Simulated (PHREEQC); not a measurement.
PHREEQC input (ion-association model, wateq4f.dat):

```
SOLUTION 1
  temp 25
  units mol/kgw
  pH 7 charge
  F 0.0544
  K 0.008
  Si 0.0049
  N(-3) 0.0098
END
```

Output (species under 1e-12 mol/kgw left out):

```
Initial solution 1.

-----------------------------Solution composition------------------------------

	Elements           Molality       Moles

	F                 5.440e-02   5.440e-02
	K                 8.000e-03   8.000e-03
	N(-3)             9.800e-03   9.800e-03
	Si                4.900e-03   4.900e-03

----------------------------Description of solution----------------------------

                                       pH  =   2.908      Charge balance
                                       pe  =   4.000
                        Activity of water  =   0.999
                 Ionic strength (mol/kgw)  =   2.410e-02
                       Mass of water (kg)  =   1.000e+00
                 Total alkalinity (eq/kg)  =  -3.660e-02
                       Temperature (°C)  =  25.00
                  Electrical balance (eq)  =  -9.142e-16
 Percent error, 100*(Cat-|An|)/(Cat+|An|)  =  -0.00
                               Iterations  =  12
                                  Total H  = 1.110686e+02
                                  Total O  = 5.550622e+01

----------------------------Distribution of species----------------------------

                                               Log       Log       Log    mole V
   Species          Molality    Activity  Molality  Activity     Gamma  cm³/mol

   H+              1.400e-03   1.236e-03    -2.854    -2.908    -0.054      0.00
   OH-             9.449e-12   8.094e-12   -11.025   -11.092    -0.067     (0)
   H2O             5.551e+01   9.992e-01     1.744    -0.000     0.000     18.07
F             5.440e-02
   HF              1.408e-02   1.416e-02    -1.851    -1.849     0.002     (0)
   F-              8.916e-03   7.638e-03    -2.050    -2.117    -0.067     (0)
   SiF6-2          4.900e-03   2.741e-03    -2.310    -2.562    -0.252     (0)
   H2F2            5.193e-04   5.222e-04    -3.285    -3.282     0.002     (0)
   HF2-            4.843e-04   4.148e-04    -3.315    -3.382    -0.067     (0)
K             8.000e-03
   K+              8.000e-03   6.859e-03    -2.097    -2.164    -0.067     (0)
N(-3)         9.800e-03
   NH4+            9.800e-03   8.441e-03    -2.009    -2.074    -0.065     (0)
   NH3             3.893e-09   3.893e-09    -8.410    -8.410     0.000     (0)
Si            4.900e-03
   SiF6-2          4.900e-03   2.741e-03    -2.310    -2.562    -0.252     (0)
   H4SiO4          3.876e-09   3.898e-09    -8.412    -8.409     0.002     (0)

------------------------------Saturation indices-------------------------------

  Phase               SI** log IAP   log K(298 K,   1 atm)

  Chalcedony       -4.86     -8.41   -3.55  SiO2
  Cristobalite     -4.82     -8.41   -3.59  SiO2
  H2(g)           -13.82    -16.97   -3.15  H2
  H2O(g)           -1.51     -0.00    1.51  H2O
  NH3(g)          -10.18     -8.41    1.77  NH3
  O2(g)           -55.56    -58.45   -2.89  O2
  Quartz           -4.43     -8.41   -3.98  SiO2
  Silicagel        -5.39     -8.41   -3.02  SiO2
  SiO2(a)          -5.70     -8.41   -2.71  SiO2

**For a gas, SI = log10(fugacity). Fugacity = pressure * phi / 1 atm.
  For ideal gases, phi = 1.
```

Precipitation was switched off in this run. SiF6-2 is the database's only silicon fluoride. Rows of some solids may be left out of the saturation table. The pe isn't typed and stays at its default of 4, so the indices of metals, sulfur and redox gases mean little.
